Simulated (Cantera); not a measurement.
Input: 1 mol SiF4, 0.44 mol CH4, 4.6 mol H2.

Method: chemical equilibrium by Gibbs-energy minimisation in Cantera with the NASA 1993 tables (ideal gas, pure condensed phases). Candidate condensed phases: C, C6H6, C7H8, C8H18, Si, SiC; 113 gas species. The tables' values for SiF2, SiF3 are old estimates. The numbers say what is thermodynamically allowed, not how fast it happens.

Task: What condenses at these points (T in °C, P in Pa): (1102, 5200); (1477, 14000); (1177, 720); (952, 1900); (1627, 5200)?

Result: 
```tsv
T (°C)	P in Pa	condensed phases	Si condensed (%)
1102	5200	C	0.0
1477	14000	C	0.0
1177	720	C + SiC	0.1
952	1900	C	0.0
1627	5200	C	0.0
```
